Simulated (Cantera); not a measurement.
Feed: 1 mol Ti(OiPr)4, 0.7 mol CH4, a varied amount of N2, 17 mol H2, at 0.100 bar.

Equilibrium computed with Cantera from the NASA thermochemical tables; the gas is ideal and each condensed phase is pure. Candidate condensed phases: C, C6H6, C7H8, C8H18, H2O, Ti, TiC, TiN, TiO, TiO2, Ti2O3, Ti3O5, Ti4O7; 139 gas species. The feed counts by its element totals alone. TiN, TiC: taken at fixed stoichiometry. Condensed phases not in the tables: solid solutions among these carbides, nitrides and lower oxides. The numbers say what is thermodynamically allowed, not how fast it happens.

Task: What condenses at these points (T in K, n(N2) in mol): (1900, 13); (1450, 17); (1750, 19); (1825, 22); (1375, 21)?

Result: 
```csv
T (K),n(N2) in mol,condensed phases,Ti condensed (%)
1900,13,C + TiC,100.0
1450,17,C + TiN,100.0
1750,19,C + TiC,100.0
1825,22,C + TiC,100.0
1375,21,C + TiN,100.0
```
